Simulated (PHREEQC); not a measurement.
Part of a PHREEQC output (ion-association model, wateq4f.dat) (species under 1e-09 mol/kgw left out):

```
Initial solution 1.

-----------------------------Solution composition------------------------------

	Elements           Molality       Moles

	C(4)              9.300e-04   9.300e-04
	Fe(3)             4.700e-03   4.700e-03
	K                 9.600e-03   9.600e-03
	N(5)              1.410e-02   1.410e-02
	P                 3.200e-03   3.200e-03

----------------------------Description of solution----------------------------

                                       pH  =   4.549      Charge balance
                                       pe  =   4.000
                        Activity of water  =   0.999
                 Ionic strength (mol/kgw)  =   1.840e-02
                       Mass of water (kg)  =   1.000e+00
                 Total alkalinity (eq/kg)  =  -3.000e-03
                       Total CO2 (mol/kg)  =   9.300e-04
                       Temperature (°C)  =  20.00
                  Electrical balance (eq)  =   1.544e-11
 Percent error, 100*(Cat-|An|)/(Cat+|An|)  =   0.00
                               Iterations  =   9
                                  Total H  = 1.110253e+02
                                  Total O  = 5.556961e+01

----------------------------Distribution of species----------------------------

                                               Log       Log       Log    mole V
   Species          Molality    Activity  Molality  Activity     Gamma  cm³/mol

   H+              3.164e-05   2.826e-05    -4.500    -4.549    -0.049      0.00
   H2O             5.551e+01   9.995e-01     1.744    -0.000     0.000     18.05
C(4)          9.300e-04
   CO2             9.147e-04   9.186e-04    -3.039    -3.037     0.002     (0)
   HCO3-           1.531e-05   1.348e-05    -4.815    -4.870    -0.055     (0)
Fe(3)         4.700e-03
   Fe(OH)2+        2.853e-03   2.512e-03    -2.545    -2.600    -0.055     (0)
   FeH2PO4+2       1.202e-03   7.223e-04    -2.920    -3.141    -0.221     (0)
   FeOH+2          4.362e-04   2.601e-04    -3.360    -3.585    -0.225     (0)
   Fe3(OH)4+5      5.199e-05   1.886e-06    -4.284    -5.725    -1.440     (0)
   Fe2(OH)2+4      1.878e-05   2.247e-06    -4.726    -5.648    -0.922     (0)
   Fe(OH)3         9.129e-06   9.168e-06    -5.040    -5.038     0.002     (0)
   Fe+3            4.243e-06   1.537e-06    -5.372    -5.813    -0.441     (0)
   FeHPO4+         1.483e-06   1.306e-06    -5.829    -5.884    -0.055     (0)
K             9.600e-03
   K+              9.600e-03   8.379e-03    -2.018    -2.077    -0.059     (0)
   KHPO4-          6.917e-08   6.090e-08    -7.160    -7.215    -0.055     (0)
N(5)          1.410e-02
   NO3-            1.410e-02   1.227e-02    -1.851    -1.911    -0.061     (0)
P             3.200e-03
   H2PO4-          1.983e-03   1.746e-03    -2.703    -2.758    -0.055     (0)
   FeH2PO4+2       1.202e-03   7.223e-04    -2.920    -3.141    -0.221     (0)
   H3PO4           6.809e-06   6.838e-06    -5.167    -5.165     0.002     (0)
   HPO4-2          6.251e-06   3.727e-06    -5.204    -5.429    -0.225     (0)
   FeHPO4+         1.483e-06   1.306e-06    -5.829    -5.884    -0.055     (0)
   KHPO4-          6.917e-08   6.090e-08    -7.160    -7.215    -0.055     (0)

------------------------------Saturation indices-------------------------------

  Phase               SI** log IAP   log K(293 K,   1 atm)

  CO2(g)           -1.63     -3.04   -1.41  CO2
  Fe(OH)3(a)        2.94      7.83    4.89  Fe(OH)3
  Goethite          8.65      7.83   -0.82  FeOOH
  H2(g)           -17.10    -20.23   -3.13  H2
  H2O(g)           -1.64     -0.00    1.64  H2O
  Hematite         19.29     15.67   -3.62  Fe2O3
  Maghemite         9.28     15.67    6.39  Fe2O3
  O2(g)           -50.72    -53.57   -2.85  O2
  Strengite         7.29    -19.08  -26.37  FePO4:2H2O

**For a gas, SI = log10(fugacity). Fugacity = pressure * phi / 1 atm.
  For ideal gases, phi = 1.
```

Question: What share of the C does its main species hold, and what mean charge does dissolved C carry?

Answer: CO2 holds 98 % of the C; over all its species the charge per C is -0.02.

Precipitation was switched off in this run. The solution is supersaturated, for example in Strengite, Fe(OH)3(a), so a real one may precipitate; this is no full list. H3PO4, which wateq4f.dat lacks, is added to it with the constant of phreeqc.dat. Rows of some solids may be left out of the saturation table. The pe isn't typed and stays at its default of 4, so the indices of metals, sulfur and redox gases mean little.
